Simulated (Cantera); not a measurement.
**Thermodynamics of silicon oxide and oxynitride deposition, feed SiCl₄ + N₂O + H₂**

Charge: 1 mol SiCl₄, 10 mol N₂O, 0.27 mol H₂.

Equilibrium computed with Cantera from the NASA thermochemical tables; the gas is ideal and each condensed phase is pure. Candidate condensed phases: H₂O, NH₄Cl, Si, SiO₂, Si₂N₂O, Si₃N₄; 47 gas species. The tables' values for SiCl₃ are old estimates. The tables hold silica as quartz up to 1696 K and as liquid above; real silica turns to tridymite and cristobalite and melts near 1996 K. Equilibrium is a limit: real reactors are often held back by kinetics, nucleation or transport.

Problem. Map the stable condensed phases over T = 923, 1023, 1123, 1223, 1323, 1423, 1523, 1623, 1723, 1823, 1923, 2023, 2123 K and P in Pa = 5, 17, 59, 210, 710, 2400, 8400, 29000, 100000.

Solution. 
```
T in K \ P in Pa
              5     17     59    210    710   2400   8400  29000 100000
   2123       A      A      B      B      B      B      B      B      B
   2023       A      B      B      B      B      B      B      B      B
   1923       B      B      B      B      B      B      B      B      B
   1823       B      B      B      B      B      B      B      B      B
   1723       B      B      B      B      B      B      B      B      B
   1623       B      B      B      B      B      B      B      B      B
   1523       B      B      B      B      B      B      B      B      B
   1423       B      B      B      B      B      B      B      B      B
   1323       B      B      B      B      B      B      B      B      B
   1223       B      B      B      B      B      B      B      B      B
   1123       B      B      B      B      B      B      B      B      B
   1023       B      B      B      B      B      B      B      B      B
    923       B      B      B      B      B      B      B      B      B
```
A: gas only; B: SiO₂.
